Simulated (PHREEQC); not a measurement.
Part of a PHREEQC output (ion-association model, wateq4f.dat) (species under 1e-09 mol/kgw left out):

```
Initial solution 1.

-----------------------------Solution composition------------------------------

	Elements           Molality       Moles

	Cl                2.400e-01   2.400e-01
	Li                5.200e-04   5.200e-04
	Mn(2)             1.100e-01   1.100e-01
	S(6)              1.103e-01   1.103e-01

----------------------------Description of solution----------------------------

                                       pH  =   0.901      Charge balance
                                       pe  =   4.000
                        Activity of water  =   0.990
                 Ionic strength (mol/kgw)  =   4.348e-01
                       Mass of water (kg)  =   1.000e+00
                 Total alkalinity (eq/kg)  =  -2.400e-01
                       Temperature (°C)  =  25.00
                  Electrical balance (eq)  =   2.551e-12
 Percent error, 100*(Cat-|An|)/(Cat+|An|)  =   0.00
                               Iterations  =  10
                                  Total H  = 1.112524e+02
                                  Total O  = 5.594726e+01

----------------------------Distribution of species----------------------------

                                               Log       Log       Log    mole V
   Species          Molality    Activity  Molality  Activity     Gamma  cm³/mol

   H+              1.632e-01   1.255e-01    -0.787    -0.901    -0.114      0.00
   H2O             5.551e+01   9.899e-01     1.744    -0.004     0.000     18.07
Cl            2.400e-01
   Cl-             2.212e-01   1.445e-01    -0.655    -0.840    -0.185     (0)
   MnCl+           1.733e-02   1.195e-02    -1.761    -1.923    -0.161     (0)
   MnCl2           6.822e-04   7.540e-04    -3.166    -3.123     0.043     (0)
   MnCl3-          4.353e-05   3.002e-05    -4.361    -4.523    -0.161     (0)
Li            5.200e-04
   Li+             5.102e-04   3.643e-04    -3.292    -3.439    -0.146     (0)
   LiSO4-          9.805e-06   6.761e-06    -5.009    -5.170    -0.161     (0)
Mn(2)         1.100e-01
   Mn+2            7.806e-02   2.030e-02    -1.108    -1.693    -0.585     (0)
   MnCl+           1.733e-02   1.195e-02    -1.761    -1.923    -0.161     (0)
   MnSO4           1.388e-02   1.534e-02    -1.858    -1.814     0.043     (0)
   MnCl2           6.822e-04   7.540e-04    -3.166    -3.123     0.043     (0)
   MnCl3-          4.353e-05   3.002e-05    -4.361    -4.523    -0.161     (0)
S(6)          1.103e-01
   HSO4-           7.679e-02   5.188e-02    -1.115    -1.285    -0.170     (0)
   SO4-2           1.958e-02   4.251e-03    -1.708    -2.371    -0.663     (0)
   MnSO4           1.388e-02   1.534e-02    -1.858    -1.814     0.043     (0)
   LiSO4-          9.805e-06   6.761e-06    -5.009    -5.170    -0.161     (0)

------------------------------Saturation indices-------------------------------

  Phase               SI** log IAP   log K(298 K,   1 atm)

  Birnessite      -33.70      9.90   43.60  MnO2
  H2(g)            -9.80    -12.95   -3.15  H2
  H2O(g)           -1.51     -0.00    1.51  H2O
  Hausmannite     -50.91     10.12   61.03  Mn3O4
  Manganite       -20.34      5.00   25.34  MnOOH
  MnCl2:4H2O       -6.10     -3.39    2.71  MnCl2:4H2O
  MnSO4            -6.73     -4.06    2.67  MnSO4
  Nsutite         -32.66      9.90   42.56  MnO2
  O2(g)           -63.59    -66.48   -2.89  O2
  Pyrochroite     -15.10      0.10   15.20  Mn(OH)2
  Pyrolusite      -31.48      9.90   41.38  MnO2

**For a gas, SI = log10(fugacity). Fugacity = pressure * phi / 1 atm.
  For ideal gases, phi = 1.
```

Problem. What share of the Li does its main species hold, and what mean charge does dissolved Li carry?

Solution. Li+ holds 98 % of the Li; over all its species the charge per Li is 0.96.

No solid was allowed to form. Rows of some solids may be left out of the saturation table. The pe isn't typed and stays at its default of 4, so the indices of metals, sulfur and redox gases mean little.
